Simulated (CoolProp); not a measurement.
CF3OCH3 (HFE-143m) along the isobar 4.17 MPa: Z from the reference equation and from simpler models built on Tc = 377.9 K, pc = 3.645 MPa, ω = 0.289; each cubic takes its own stable root.

Computed with CoolProp (reference Helmholtz-energy equation of state, Akasaka 2012).

```json
[
 {"T (K)": "262.3", "phase": "liquid", "reference": "0.1575", "van der Waals": "0.2773", "Redlich-Kwong": "0.1935", "Soave-Redlich-Kwong": "0.1862", "Peng-Robinson": "0.1649"},
 {"T (K)": "268", "phase": "liquid", "reference": "0.1562", "van der Waals": "0.2744", "Redlich-Kwong": "0.1921", "Soave-Redlich-Kwong": "0.1846", "Peng-Robinson": "0.1634"},
 {"T (K)": "273.6", "phase": "liquid", "reference": "0.1550", "van der Waals": "0.2718", "Redlich-Kwong": "0.1909", "Soave-Redlich-Kwong": "0.1833", "Peng-Robinson": "0.1622"},
 {"T (K)": "279.3", "phase": "liquid", "reference": "0.1539", "van der Waals": "0.2694", "Redlich-Kwong": "0.1899", "Soave-Redlich-Kwong": "0.1822", "Peng-Robinson": "0.1612"},
 {"T (K)": "284.9", "phase": "liquid", "reference": "0.1530", "van der Waals": "0.2673", "Redlich-Kwong": "0.1891", "Soave-Redlich-Kwong": "0.1813", "Peng-Robinson": "0.1604"},
 {"T (K)": "290.6", "phase": "liquid", "reference": "0.1522", "van der Waals": "0.2654", "Redlich-Kwong": "0.1886", "Soave-Redlich-Kwong": "0.1806", "Peng-Robinson": "0.1597"},
 {"T (K)": "296.3", "phase": "liquid", "reference": "0.1516", "van der Waals": "0.2638", "Redlich-Kwong": "0.1883", "Soave-Redlich-Kwong": "0.1802", "Peng-Robinson": "0.1594"},
 {"T (K)": "301.9", "phase": "liquid", "reference": "0.1511", "van der Waals": "0.2625", "Redlich-Kwong": "0.1883", "Soave-Redlich-Kwong": "0.1801", "Peng-Robinson": "0.1592"},
 {"T (K)": "307.6", "phase": "liquid", "reference": "0.1508", "van der Waals": "0.2615", "Redlich-Kwong": "0.1885", "Soave-Redlich-Kwong": "0.1802", "Peng-Robinson": "0.1593"},
 {"T (K)": "313.3", "phase": "liquid", "reference": "0.1507", "van der Waals": "0.2608", "Redlich-Kwong": "0.1890", "Soave-Redlich-Kwong": "0.1806", "Peng-Robinson": "0.1597"},
 {"T (K)": "318.9", "phase": "liquid", "reference": "0.1508", "van der Waals": "0.2604", "Redlich-Kwong": "0.1898", "Soave-Redlich-Kwong": "0.1814", "Peng-Robinson": "0.1605"},
 {"T (K)": "324.6", "phase": "liquid", "reference": "0.1511", "van der Waals": "0.2604", "Redlich-Kwong": "0.1911", "Soave-Redlich-Kwong": "0.1826", "Peng-Robinson": "0.1616"},
 {"T (K)": "330.2", "phase": "liquid", "reference": "0.1517", "van der Waals": "0.2608", "Redlich-Kwong": "0.1927", "Soave-Redlich-Kwong": "0.1842", "Peng-Robinson": "0.1631"},
 {"T (K)": "335.9", "phase": "liquid", "reference": "0.1527", "van der Waals": "0.2617", "Redlich-Kwong": "0.1949", "Soave-Redlich-Kwong": "0.1864", "Peng-Robinson": "0.1651"}
]
```
